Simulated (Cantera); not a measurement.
Standard-state values (1 bar) from the NASA 1993 polynomials, evaluated with Cantera. Values are per mole of reaction as written; species without (g) are pure solids or liquids, kept so even where they would boil at 1 bar.

Question: Between 523 and 623 K, where is each reaction favourable under standard conditions?
- 2 N(g) + 3 BaF2 ⇌ 3 Ba + 2 NF3(g)

Answer: 
- 2 N(g) + 3 BaF2 ⇌ 3 Ba + 2 NF3(g): ΔG° is 2362 kJ at 523 K and 2354 kJ at 623 K; it stays positive (K < 1). ΔH° is 2400 kJ and ΔS° 74 J/K at 623 K.
